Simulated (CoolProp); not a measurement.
CF3OCH3 (HFE-143m) along the isobar 1.46 MPa: density (kg/m³) from the reference equation and from simpler models built on Tc = 104.8 °C, pc = 3.645 MPa, ω = 0.289; each cubic takes its own stable root.

Values from CoolProp's reference Helmholtz-energy equation of state, Akasaka 2012.

```
T (°C)   phase  reference
------  ------  ---------
-21.45  liquid       1235
-11.65  liquid       1208
-1.85   liquid       1180
8.05    liquid       1151
17.85   liquid       1120
27.65   liquid       1088
37.45   liquid       1053
47.25   liquid       1015
57.05   liquid      972.3
66.85      gas      70.28
76.65      gas      65.26
86.45      gas      61.31
96.25      gas      58.04
106.05     gas      55.27
```

Question: How far does each simpler model (van der Waals, Redlich-Kwong, Soave-Redlich-Kwong) lie from the reference over these 14 states: mean and median of the absolute difference, and the worst?

Answer: 
- van der Waals: mean 41.2 %, median 44.3 %, worst -93.2 % at 57.05 °C and 1.46 MPa
- Redlich-Kwong: mean 19.5 %, median 19.4 %, worst -92.7 % at 57.05 °C and 1.46 MPa
- Soave-Redlich-Kwong: mean 11.7 %, median 15.8 %, worst -19.4 % at 57.05 °C and 1.46 MPa

At some of these states van der Waals, Redlich-Kwong gives the other phase, because its saturation line lies elsewhere.
